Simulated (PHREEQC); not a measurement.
PHREEQC input (ion-association model, phreeqc.dat):

```
SOLUTION 1
  temp 51
  units mol/kgw
  pH 7 charge
  B 0.21
  S(6) 0.11
  Na 0.11
  Cl 0.00044
  K 0.00044
END
```

Output:

```
Initial solution 1.

-----------------------------Solution composition------------------------------

	Elements           Molality       Moles

	B                 2.100e-01   2.100e-01
	Cl                4.400e-04   4.400e-04
	K                 4.400e-04   4.400e-04
	Na                1.100e-01   1.100e-01
	S(6)              1.100e-01   1.100e-01

----------------------------Description of solution----------------------------

                                       pH  =   1.513      Charge balance
                                       pe  =   4.000
    Specific Conductance (µS/cm,  51°C)  = 34805
                        Density (g/cm³)  =   1.00139
                               Volume (L)  =   1.02480
                        Activity of water  =   0.992
                 Ionic strength (mol/kgw)  =   1.760e-01
                       Mass of water (kg)  =   1.000e+00
                 Total alkalinity (eq/kg)  =  -1.100e-01
                       Temperature (°C)  =  51.00
                  Electrical balance (eq)  =   2.854e-13
 Percent error, 100*(Cat-|An|)/(Cat+|An|)  =   0.00
                               Iterations  =   9
                                  Total H  = 1.117524e+02
                                  Total O  = 5.657622e+01

----------------------------Distribution of species----------------------------

                                               Log       Log       Log    mole V
   Species          Molality    Activity  Molality  Activity     Gamma  cm³/mol

   H+              3.861e-02   3.070e-02    -1.413    -1.513    -0.100      0.00
   OH-             2.657e-12   1.877e-12   -11.576   -11.727    -0.151     -3.15
   H2O             5.551e+01   9.921e-01     1.744    -0.003     0.000     18.24
B             2.100e-01
   H3BO3           2.100e-01   2.187e-01    -0.678    -0.660     0.018     40.71
   H2BO3-          8.557e-09   6.343e-09    -8.068    -8.198    -0.130     (0)
Cl            4.400e-04
   Cl-             4.400e-04   3.143e-04    -3.357    -3.503    -0.146     18.67
H(0)          1.010e-14
   H2              5.049e-15   5.257e-15   -14.297   -14.279     0.018     28.59
K             4.400e-04
   K+              4.011e-04   2.850e-04    -3.397    -3.545    -0.148      9.95
   KSO4-           3.893e-05   2.898e-05    -4.410    -4.538    -0.128     34.80
Na            1.100e-01
   Na+             1.042e-01   7.748e-02    -0.982    -1.111    -0.129     -0.03
   NaSO4-          5.787e-03   4.308e-03    -2.238    -2.366    -0.128     16.11
   NaOH            1.397e-23   1.454e-23   -22.855   -22.837     0.018     (0)
O(0)          0.000e+00
   O2              0.000e+00   0.000e+00   -56.128   -56.111     0.018     31.97
S(6)          1.100e-01
   HSO4-           7.139e-02   5.292e-02    -1.146    -1.276    -0.130     41.72
   SO4-2           3.278e-02   9.534e-03    -1.484    -2.021    -0.536     17.94
   NaSO4-          5.787e-03   4.308e-03    -2.238    -2.366    -0.128     16.11
   KSO4-           3.893e-05   2.898e-05    -4.410    -4.538    -0.128     34.80

------------------------------Saturation indices-------------------------------

  Phase               SI** log IAP   log K(324 K,   1 atm)

  H2(g)           -11.14    -14.28   -3.14  H2
  H2O(g)           -0.90     -0.00    0.89  H2O
  Halite           -6.20     -4.61    1.59  NaCl
  O2(g)           -53.08    -56.11   -3.03  O2
  Sylvite          -8.07     -7.05    1.02  KCl

**For a gas, SI = log10(fugacity). Fugacity = pressure * phi / 1 atm.
  For ideal gases, phi = 1.
```

Precipitation was switched off in this run. At this temperature some constants are extrapolated from 25 °C, and those without enthalpy data are left unchanged. Rows of some solids may be left out of the saturation table. The pe isn't typed and stays at its default of 4, so the indices of metals, sulfur and redox gases mean little. Solids whose constants lack an enthalpy keep their 25 °C log K in the table.
